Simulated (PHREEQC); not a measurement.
## Brine: an equilibrium model

Consider water at 25 °C with 3.1 mol MgCl2 and 0.26 mol MnCl2 per kg of water. Closed to the air; pH follows from the charge balance.

The numbers come from PHREEQC with the Pitzer model, pitzer.dat.

Give the saturation index SI = log(IAP/K) of Bischofite (MgCl2:6H2O), MgCl2_4H2O (MgCl2:4H2O), before anything precipitates. Which could form?

Bischofite -2.02; MgCl2_4H2O -4.07. All of them are undersaturated. (pH 4.30.)

In brines, pH and single-ion activities rest on the MacInnes convention.
